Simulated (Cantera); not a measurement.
## Thermodynamics of halide evaporation, hydrolysis and transport, feed NaBr + H₂

Input: 1 mol NaBr, 31 mol H₂, equilibrated at 75.0 Torr.

Method: chemical equilibrium by Gibbs-energy minimisation in Cantera with the NASA 1993 tables (ideal gas, pure condensed phases). Candidate condensed phases: Br₂, Na, NaBr; 9 gas species. Gases not in the tables: NaBr and NaI dimers. Rates play no part.

From 950 K to 1000 K the condensed part is NaBr(s). From 1050 K to 1150 K the condensed part is NaBr(l). From 1200 K to 1450 K nothing is condensed.

```csv
T (K),x H₂,x NaBr,x Na,x HBr,x H,x Br,n NaBr(s),n NaBr(l)
950,1.000,0.000482,7.36e-7,7.36e-7,1.76e-9,3.43e-12,0.985,0
1000,0.998,0.00176,2.77e-6,2.77e-6,7.17e-9,3.37e-11,0.945,0
1050,0.995,0.00517,8.75e-6,8.76e-6,2.56e-8,2.55e-10,0,0.839
1100,0.987,0.0129,2.41e-5,2.41e-5,8.12e-8,1.56e-9,0,0.593
1150,0.970,0.0297,6.05e-5,6.06e-5,2.32e-7,8.17e-9,0,0.0486
1200,0.969,0.0311,9.87e-5,9.88e-5,6.14e-7,2.59e-8,0,0
1250,0.969,0.0311,0.000152,0.000152,1.50e-6,7.35e-8,0,0
1300,0.969,0.0310,0.000225,0.000225,3.44e-6,1.92e-7,0,0
1350,0.968,0.0309,0.000324,0.000324,7.42e-6,4.68e-7,0,0
1400,0.968,0.0308,0.000455,0.000454,1.51e-5,1.07e-6,0,0
1450,0.968,0.0306,0.000623,0.000622,2.94e-5,2.31e-6,0,0
```
x: gas mole fraction; n: condensed amount in mol.
